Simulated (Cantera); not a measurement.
**Thermodynamics of aluminium nitride and oxide growth, feed Al(CH₃)₃ + N₂O + N₂**

Feed: 1 mol Al(CH₃)₃, a varied amount of N₂O, 11 mol N₂, at 2.40 mbar.

Equilibrium computed with Cantera from the NASA thermochemical tables; the gas is ideal and each condensed phase is pure. Candidate condensed phases: Al, AlN, Al₂O₃, C, C₆H₆, C₇H₈, C₈H₁₈, H₂O; 148 gas species. The feed counts by its element totals alone. Mutual solubility and eutectic melting of coexisting phases are not modelled. Rates play no part.

Problem. Map the stable condensed phases over T = 850, 900, 950, 1000, 1050, 1100, 1150, 1200, 1250, 1300, 1350, 1400, 1450, 1500 K and n(N₂O) in mol = 1.8, 2.9, 4.9, 8.1, 13, 22, 37.

Solution. 
```
T in K \ n(N₂O) in mol
         1.8 2.9 4.9 8.1  13  22  37
   1500    A   A   B   B   B   B   B
   1450    A   A   B   B   B   B   B
   1400    A   A   B   B   B   B   B
   1350    C   C   B   B   B   B   B
   1300    C   D   B   B   B   B   B
   1250    C   D   B   B   B   B   B
   1200    D   D   B   B   B   B   B
   1150    D   D   B   B   B   B   B
   1100    D   D   B   B   B   B   B
   1050    D   D   B   B   B   B   B
   1000    D   D   B   B   B   B   B
    950    D   D   B   B   B   B   B
    900    D   D   B   B   B   B   B
    850    D   D   B   B   B   B   B
```
A: AlN + C; B: Al₂O₃; C: AlN + Al₂O₃ + C; D: Al₂O₃ + C.
